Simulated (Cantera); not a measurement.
Input (Python, Cantera):

```python
import numpy as np
import cantera as ct

gas = ct.Solution("gri30.yaml")
gas.TPX = 475, 1000000, {'C2H6': 1, 'O2': 7.45, 'N2': 28, 'H2': 0.44}
inlet = ct.Reservoir(gas, clone=True)
gas.equilibrate("HP")  # start burning
reactor = ct.IdealGasConstPressureReactor(gas, energy="on", clone=False)
exhaust = ct.Reservoir(gas, clone=True)
tau = [0.049, 0.026, 0.014, 0.0072, 0.0038, 0.002, 0.0011, 0.00056, 0.0003, 0.00016, 8.3e-05, 4.4e-05][0]
for a, b in ((inlet, reactor), (reactor, exhaust)):
    ct.MassFlowController(a, b, mdot=lambda t: reactor.mass / tau)
net = ct.ReactorNet([reactor])
show = ['C2H6', 'O2', 'OH', 'HCN', 'H2', 'HO2', 'H2O2']

rows = []
print(f"{'tau/s':>10s}{'T/K':>9s}" + "".join(f"{s:>11s}" for s in show))
for tau in [0.049, 0.026, 0.014, 0.0072, 0.0038, 0.002, 0.0011, 0.00056, 0.0003, 0.00016, 8.3e-05, 4.4e-05]:
    net.initial_time = 0.0
    net.advance(30 * tau)
    before = gas.X
    net.advance(40 * tau)
    drift = np.max(np.abs(gas.X - before) / (gas.X + 1e-9))
    rows.append([gas.T, *gas[show].X, drift])
    print(f"{tau:10.3e}{gas.T:9.1f}" + "".join(f"{x:11.3e}" for x in gas[show].X))
```

Result:

```
     tau/s      T/K       C2H6         O2         OH        HCN         H2        HO2       H2O2
 4.900e-02   1652.0  1.620e-06  1.004e-01  2.299e-04  9.121e-10  1.083e-05  2.310e-06  1.382e-07
 2.600e-02   1650.8  2.597e-06  1.005e-01  2.694e-04  1.310e-09  1.652e-05  3.469e-06  1.835e-07
 1.400e-02   1649.0  4.094e-06  1.005e-01  3.150e-04  1.875e-09  2.515e-05  5.256e-06  2.434e-07
 7.200e-03   1646.1  6.670e-06  1.007e-01  3.710e-04  2.689e-09  3.985e-05  8.320e-06  3.303e-07
 3.800e-03   1641.6  1.072e-05  1.009e-01  4.294e-04  3.613e-09  6.274e-05  1.307e-05  4.434e-07
 2.000e-03   1634.4  1.756e-05  1.013e-01  4.864e-04  4.516e-09  1.007e-04  2.084e-05  5.998e-07
 1.100e-03   1623.2  2.879e-05  1.020e-01  5.248e-04  5.157e-09  1.615e-04  3.294e-05  8.120e-07
 5.600e-04   1598.2  5.656e-05  1.036e-01  5.066e-04  5.410e-09  3.037e-04  5.975e-05  1.280e-06
 3.000e-04    475.0  2.711e-02  2.020e-01  8.670e-31  1.861e-22  1.193e-02  6.537e-19  1.088e-17
 1.600e-04    475.0  2.711e-02  2.020e-01  8.205e-31  7.521e-26  1.193e-02  5.845e-22  4.398e-21
 8.300e-05    475.0  2.711e-02  2.020e-01  8.088e-31  4.751e-27  1.193e-02  1.926e-22  2.778e-22
 4.400e-05    475.0  2.711e-02  2.020e-01  7.889e-31  3.001e-28  1.193e-02  9.470e-23  1.755e-23
```

Detailed kinetics in Cantera: GRI-Mech 3.0 (53 species, 325 reactions).
